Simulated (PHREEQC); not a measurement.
PHREEQC input (ion-association model, phreeqc.dat):

```
SOLUTION 1
  temp 14
  units mol/kgw
  pH 7 charge
  F 0.1292
  N(-3) 0.0092
END
```

Output (species under 1e-10 mol/kgw left out):

```
Initial solution 1.

-----------------------------Solution composition------------------------------

	Elements           Molality       Moles

	F                 1.292e-01   1.292e-01
	N(-3)             9.200e-03   9.200e-03

----------------------------Description of solution----------------------------

                                       pH  =   2.117      Charge balance
                                       pe  =   4.000
    Specific Conductance (µS/cm,  14°C)  = 3051
                        Density (g/cm³)  =   1.00047
                               Volume (L)  =   1.00227
                        Activity of water  =   0.998
                 Ionic strength (mol/kgw)  =   1.774e-02
                       Mass of water (kg)  =   1.000e+00
                 Total alkalinity (eq/kg)  =  -1.200e-01
                       Temperature (°C)  =  14.00
                  Electrical balance (eq)  =  -1.185e-12
 Percent error, 100*(Cat-|An|)/(Cat+|An|)  =  -0.00
                               Iterations  =   8
                                  Total H  = 1.111692e+02
                                  Total O  = 5.550622e+01

----------------------------Distribution of species----------------------------

                                               Log       Log       Log    mole V
   Species          Molality    Activity  Molality  Activity     Gamma  cm³/mol

   H+              8.539e-03   7.647e-03    -2.069    -2.117    -0.048      0.00
   H2O             5.551e+01   9.976e-01     1.744    -0.001     0.000     18.03
F             1.292e-01
   HF              1.067e-01   1.071e-01    -0.972    -0.970     0.002     11.91
   F-              1.295e-02   1.133e-02    -1.888    -1.946    -0.058     -1.45
   HF2-            4.792e-03   4.210e-03    -2.319    -2.376    -0.056     21.50
N(-3)         9.200e-03
   NH4+            9.200e-03   8.010e-03    -2.036    -2.096    -0.060     17.60
   NH3             2.650e-10   2.661e-10    -9.577    -9.575     0.002     23.82

------------------------------Saturation indices-------------------------------

  Phase               SI** log IAP   log K(287 K,   1 atm)

  H2(g)           -12.26    -15.33   -3.07  H2
  H2O(g)           -1.80     -0.00    1.80  H2O
  NH3(g)          -11.61     -9.57    2.04  NH3
  O2(g)           -62.60    -65.40   -2.80  O2

**For a gas, SI = log10(fugacity). Fugacity = pressure * phi / 1 atm.
  For ideal gases, phi = 1.
```

No solid was allowed to form. Species that the database lacks are ignored. Away from 25 °C the constants follow the database's enthalpies or fits; those with neither stay at their 25 °C values. Rows of some solids may be left out of the saturation table. The pe isn't typed and stays at its default of 4, so the indices of metals, sulfur and redox gases mean little. The printed conductance leaves out ions that have no diffusion coefficient in the database. Solids whose constants lack an enthalpy keep their 25 °C log K in the table.
